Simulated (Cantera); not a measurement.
A closed system holds: 1 mol CO, 0.049 mol NH3, equilibrated at 1750 K and 0.000780 bar.

Equilibrium computed with Cantera from the NASA thermochemical tables; the gas is ideal and each condensed phase is pure. Candidate condensed phases: C, C6H6, C7H8, C8H18, H2O; 136 gas species. Rates play no part.

Base state: CO 0.910, H2 0.0658, N2 0.0223, H 0.00214 (mole fractions); condensed: gas only.

What changes in the equilibrium state with this change: NH3 from 0.049 to 0.13 mol?


| species | before | after |
|---|---|---|
| CO | 0.910 | 0.792 |
| H2 | 0.0658 | 0.153 |
| N2 | 0.0223 | 0.0515 |
| H | 0.00214 | 0.00326 |

What changes in the equilibrium state with this change: temperature from 1750 K to 1123 K?


```json
[
 {"species": "CO", "before": "0.910", "after": "0.911"},
 {"species": "H2", "before": "0.0658", "after": "0.0669"},
 {"species": "N2", "before": "0.0223", "after": "0.0223"},
 {"species": "H", "before": "0.00214", "after": "3.95e-7"},
 {"species": "CO2", "before": "3.14e-6", "after": "3.91e-5"}
]
```

What changes in the equilibrium state with this change: temperature from 1750 K to 2948.15 K?


```
species   before     after
-------  -------  --------
CO         0.910     0.854
H        0.00214     0.124
N2        0.0223    0.0209
H2        0.0658  0.000667
N          <1e-9   5.13e-5
O          <1e-9   3.84e-5
C          <1e-9   2.98e-5
```
